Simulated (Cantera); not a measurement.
A perfectly stirred reactor is fed with C₂H₆ : O₂ : N₂ = 1 : 6.6 : 24.8 (molar parts), at 1000000 Pa; it is adiabatic with a 498 K inlet, and is followed from long to short residence time, starting on the burning branch (τ in s: 0.11, 0.035, 0.011, 0.0035, 0.0011, 0.00035, 0.00011, 3.5e-05, 1.1e-05).

Detailed kinetics in Cantera: GRI-Mech 3.0 (53 species, 325 reactions).

Problem. What does this change do: pressure from 1000000 Pa to 620000 Pa?

Solution. 
```
quantity                                                                        before                                 after
------------------------------------------------  ------------------------------------  ------------------------------------
blow-out, bracketed by the residence times tried  burning at 0.350 ms, out at 0.110 ms  burning at 0.350 ms, out at 0.110 ms
x(C₂H₆) at τ = 0.110 s                                                         6.56e-7                               7.99e-7
x(O₂) at τ = 0.110 s                                                            0.0942                                0.0942
x(H) at τ = 0.110 s                                                            3.27e-7                               6.75e-7
x(O) at τ = 0.110 s                                                            1.09e-5                               1.83e-5
x(CH₂) at τ = 0.110 s                                                          1.00e-9                               1.72e-9
x(C₂H₆) at τ = 1.10 ms                                                         2.11e-5                               2.23e-5
x(O₂) at τ = 1.10 ms                                                            0.0955                                0.0955
x(H) at τ = 1.10 ms                                                            1.73e-5                               3.94e-5
x(O) at τ = 1.10 ms                                                           0.000127                              0.000246
x(CH₂) at τ = 1.10 ms                                                          8.29e-8                               1.44e-7
```
